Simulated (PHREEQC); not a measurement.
1.6 g of hydrous ferric oxide (600 m²/g; 0.2 weak and 0.005 strong sites per Fe, Dzombak-Morel constants, diffuse double layer) in 1 kg of water with 0.05 mol/kgw of an inert sodium salt and 0.036 mmol/kgw NaAsO2, at 25 °C; the pH is set by adding NaOH or the inert anion's acid. No oxygen is let in. The system is closed to CO2. Nothing may precipitate in this run.

Computed with PHREEQC (ion-association model, wateq4f.dat).

```csv
pH,As sorbed (%),surface charge σ (C/m²),surface potential ψ (mV)
4,99.5,0.293,159
4.5,99.7,0.238,148
5,99.8,0.181,135
5.5,99.8,0.130,118
6,99.8,0.089,99
6.5,99.9,0.057,78
7,99.9,0.034,55
7.5,99.9,0.017,31
8,99.8,0.003,6
8.5,99.8,-0.010,-20
9,99.7,-0.026,-45
9.5,99.5,-0.046,-68
10,98.5,-0.074,-90
10.5,95.4,-0.111,-110
11,85.0,-0.158,-127
11.5,57.1,-0.217,-142
12,19.7,-0.282,-151
```

Species that the database lacks are ignored.
